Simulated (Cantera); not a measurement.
A closed system holds: 1 mol CCl₄, 0.014 mol CH₄, equilibrated at 627 °C and 1.00 bar.

Equilibrium computed with Cantera from the NASA thermochemical tables; the gas is ideal and each condensed phase is pure. Gases not in the tables: chlorinated aromatics. Rates play no part.

| species | before | after |
|---|---|---|
| Cl | 7.21e-5 | 0.861 |
| Cl₂ | 0.951 | 0.122 |
| HCl | 0.0282 | 0.0157 |
| CCl₄ | 0.0206 | 2.62e-7 |
| C₂Cl₂ | <1e-9 | 0.000590 |
| CCl₂ | <1e-9 | 7.15e-5 |
| C(graphite), mol | 0.973 | 1.01 |
Gas species are given as mole fractions.

Q: Which change was made?
A) CH₄ from 0.014 to 0.027 mol
B) temperature from 627 °C to 3077 °C
C) temperature from 627 °C to 2100 °C
D) CH₄ from 0.014 to 0.2 mol

A: C, temperature from 627 °C to 2100 °C
